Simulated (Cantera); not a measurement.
Cantera with NASA thermochemical tables; ideal gases at 1 bar, condensed phases pure. Values are per mole of reaction as written; species without (g) are pure solids or liquids, kept so even where they would boil at 1 bar. VN, VO: taken at fixed stoichiometry.

10 V + 4 N2O(g) = 8 VN + V2O4

```
T (K)  ΔH° (kJ)  ΔS° (J/K)  ΔG° (kJ)  log10 K
-----  --------  ---------  --------  -------
448     -3476.1     -726.2   -3150.8   367.36
523     -3471.8     -717.2   -3096.6   309.27
598         [?]        [?]       [?]      [?]
673     -3461.7     -700.4   -2990.3   232.09
748     -3456.5     -693.0   -2938.1   205.17
823     -3451.3     -686.5   -2886.4   183.19
898     -3446.3     -680.6   -2835.1   164.91
973     -3441.3     -675.3   -2784.3   149.47
1048    -3436.2     -670.2   -2733.8   136.26
1123        [?]        [?]       [?]      [?]
1198    -3426.0     -661.1   -2634.0   114.84
```

Problem. Complete the blanks.

Solution. 
- 598, ΔH° (kJ): -3466.9
- 598, ΔS° (J/K): -708.5
- 598, ΔG° (kJ): -3043.2
- 598, log10 K: 265.81
- 1123, ΔH° (kJ): -3431.0
- 1123, ΔS° (J/K): -665.5
- 1123, ΔG° (kJ): -2683.7
- 1123, log10 K: 124.83
